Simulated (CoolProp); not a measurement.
The fluid at 298.15 K and 0.507 MPa expands adiabatically to 0.0623 MPa with isentropic efficiency 0.85. The same conditions are run with several fluids, on thermodynamics alone (safety and materials aside).

The numbers come from the reference Helmholtz-energy equation of state of each fluid (chlorine: Thol 2021; dry air: Lemmon 2000; R22: Kamei 1995; CHF3 (R23): Penoncello 2003) in CoolProp. Blends and air are pseudo-pure fits.

| fluid | work (kJ/kg) | final temperature (K) | final phase | final density (kg/m³) |
|---|---|---|---|---|
| chlorine | ? | 228.7 | two-phase, vapour fraction 0.924 | 2.56 |
| dry air | 114 | ? | gas | 1.19 |
| R22 | ? | ? | two-phase, vapour fraction 0.995 | ? |
| CHF3 (R23) | 51.1 | 216.8 | gas | 2.46 |

### Question
Complete the blanks.

### Answer

- chlorine, work (kJ/kg): 48.7
- dry air, final temperature (K): 183.4
- R22, work (kJ/kg): 41.1
- R22, final temperature (K): 222.5
- R22, final density (kg/m³): 3.00
